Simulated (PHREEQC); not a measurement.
Na2CO3 is added in steps, without added water, to 1 kg of water holding 0.0093 mol/kgw CdCl2, 0.0075 mol/kgw KCl and 4.9e-05 mol/kgw MnSO4, at 20 °C. The system is closed to oxygen. CO2 from the air is kept out. No solid was allowed to form.

Base run: PHREEQC, ion-association model, wateq4f.dat. Each further column changes one thing. The table gives pH.

| Na2CO3 added (mol) | base | all activity coefficients set to 1 | Debye-Hückel limiting law | metal-ligand complexes left out |
|---|---|---|---|---|
| 0 | 5.92 | 5.82 | 5.95 | 6.26 |
| 0.0003938 | 8.38 | 8.24 | 8.42 | 8.99 |
| 0.0006563 | 8.61 | 8.46 | 8.64 | 9.18 |
| 0.00105 | 8.81 | 8.68 | 8.85 | 9.35 |
| 0.001444 | 8.95 | 8.82 | 8.98 | 9.46 |
| 0.001706 | 9.03 | 8.90 | 9.06 | 9.52 |
| 0.0021 | 9.12 | 9.00 | 9.15 | 9.59 |

In at least one series the solution becomes supersaturated in solids that the run did not let form, among them Rhodochrosite, Cd(OH)2, Otavite, CdOHCl.
